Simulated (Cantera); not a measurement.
A perfectly stirred reactor is fed with 0.467 % C₂H₄, 0.238 % O₂, 99.3 % N₂, equivalence ratio 5.9, at 1.01 bar; it is held at 1325 K, and followed from long to short residence time.

Cantera simulation using GRI-Mech 3.0 (53 species, 325 reactions); the numbers are that mechanism's predictions, not measurements. GRI-Mech 3.0 was tuned for natural gas; its chemistry of ethylene as a main component is partial and can be far from experiment. GRI-Mech 3.0 stops at C3 and has no aromatics, soot or wall deposition, so with more carbon than oxygen in the feed, carbon stays in small species such as C2H2 where larger ones or solid carbon would form.

x: mole fraction; the columns are a selection and need not sum to one.

| τ (s) | x C₂H₄ | x O₂ | x CH₂CO | x C₂H₆ | x N₂O | x CO | x HCO |
|---|---|---|---|---|---|---|---|
| 3.5 | 0.000127 | 8.81e-5 | 6.06e-6 | 2.01e-6 | 2.47e-10 | 0.00239 | 7.70e-11 |
| 1.7 | 0.000170 | 0.000120 | 7.85e-6 | 2.62e-6 | 3.26e-10 | 0.00238 | 1.52e-10 |
| 0.85 | 0.000226 | 0.000159 | 9.81e-6 | 3.35e-6 | 4.12e-10 | 0.00236 | 2.99e-10 |
| 0.42 | … | … | … | … | 5.12e-10 | 0.00233 | 6.07e-10 |
| 0.21 | 0.000414 | 0.000275 | 1.49e-5 | 5.37e-6 | 6.24e-10 | 0.00229 | 1.24e-9 |
| 0.10 | 0.000576 | 0.000366 | 1.87e-5 | 6.88e-6 | 7.58e-10 | 0.00223 | 2.69e-9 |
| 0.051 | 0.000780 | 0.000472 | 2.36e-5 | 8.65e-6 | 8.85e-10 | 0.00215 | 5.46e-9 |
| 0.025 | 0.00107 | 0.000614 | 3.10e-5 | 1.10e-5 | 1.00e-9 | 0.00203 | 1.15e-8 |
| 0.012 | 0.00147 | 0.000800 | 4.23e-5 | 1.41e-5 | 1.08e-9 | 0.00185 | 2.44e-8 |
| 0.0061 | … | … | … | … | 1.07e-9 | … | … |
| 0.0030 | 0.00243 | 0.00127 | 7.48e-5 | 2.04e-5 | 9.72e-10 | 0.00133 | 8.65e-8 |

Question: What belongs in the gaps?

Answer: 
- 0.42, x C₂H₄: 0.000306
- 0.42, x O₂: 0.000210
- 0.42, x CH₂CO: 1.21e-5
- 0.42, x C₂H₆: 4.26e-6
- 0.0061, x C₂H₄: 0.00191
- 0.0061, x O₂: 0.00101
- 0.0061, x CH₂CO: 5.66e-5
- 0.0061, x C₂H₆: 1.74e-5
- 0.0061, x CO: 0.00163
- 0.0061, x HCO: 4.67e-8
